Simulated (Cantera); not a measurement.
What does this Cantera script print?

```python
import numpy as np
import cantera as ct

gas_names = """
    F2 NF3 ALF3 N2
""".split()
cond_names = """
    ALN(s) AL(cr) AL(L)
""".split()


# ... load() reads the species with a 1 bar reference pressure and builds the phases ...
species = {s.name: s for s in load("nasa_gas.yaml", gas_names) + load("nasa_condensed.yaml", cond_names)}
# Each term lists the table entries of one substance; the one whose range holds T is used.
reactions = {
    '3 F2(g) + 2 AlN = 2 Al + 2 NF3(g)':
        [(-3, ['F2']), (-2, ['ALN(s)']), (2, ['AL(cr)', 'AL(L)']), (2, ['NF3'])],
    'NF3(g) + AlN = AlF3(g) + N2(g)':
        [(-1, ['NF3']), (-1, ['ALN(s)']), (1, ['ALF3']), (1, ['N2'])],
}


def pick(names, T):
    return next(species[n] for n in names if species[n].thermo.min_temp <= T <= species[n].thermo.max_temp)


results = []
for label, terms in reactions.items():
    print(label)
    print("     T/K   dH/kJ  dS/(J/K)   dG/kJ   log10 K")
    for T in [300, 1223, 1323, 1423, 1523, 1623, 1723, 1823, 1923, 2023, 2123, 2223]:
        used = [(nu, pick(names, T)) for nu, names in terms]
        dH = sum(nu * s.thermo.h(T) for nu, s in used) / 1e6
        dS = sum(nu * s.thermo.s(T) for nu, s in used) / 1e3
        dG = dH - T * dS / 1e3
        logK = -dG * 1e6 / (ct.gas_constant * T * np.log(10))
        results.append((label, T, dH, dS, dG, logK, [s.name for _, s in used]))
        print(f"{T:8g} {dH:8.1f} {dS:8.1f} {dG:8.1f} {logK:8.2f}")
```

Output:

```
3 F2(g) + 2 AlN = 2 Al + 2 NF3(g)
     T/K   dH/kJ  dS/(J/K)   dG/kJ   log10 K
     300    372.6    -70.4    393.7   -68.55
    1223    404.3    -34.6    446.6   -19.07
    1323    405.8    -33.4    450.0   -17.77
    1423    407.3    -32.3    453.3   -16.64
    1523    408.8    -31.3    456.4   -15.65
    1623    410.3    -30.3    459.5   -14.79
    1723    411.9    -29.4    462.5   -14.02
    1823    413.4    -28.5    465.4   -13.33
    1923    415.0    -27.7    468.2   -12.72
    2023    416.7    -26.8    470.9   -12.16
    2123    418.3    -26.0    473.6   -11.65
    2223    420.1    -25.2    476.1   -11.19
NF3(g) + AlN = AlF3(g) + N2(g)
     T/K   dH/kJ  dS/(J/K)   dG/kJ   log10 K
     300   -759.6    187.4   -815.8   142.05
    1223   -770.1    175.2   -984.4    42.04
    1323   -771.8    173.9  -1001.8    39.55
    1423   -773.6    172.6  -1019.1    37.41
    1523   -775.4    171.3  -1036.3    35.54
    1623   -777.2    170.2  -1053.4    33.90
    1723   -779.1    169.1  -1070.4    32.45
    1823   -780.9    168.0  -1087.2    31.15
    1923   -782.8    167.0  -1104.0    29.99
    2023   -784.7    166.0  -1120.6    28.93
    2123   -786.6    165.1  -1137.2    27.98
    2223   -788.6    164.2  -1153.7    27.11
```

Source: NASA polynomial tables (part measured, part estimated), evaluated in Cantera. Condensed species are held in their standard states even where they would react or evaporate.
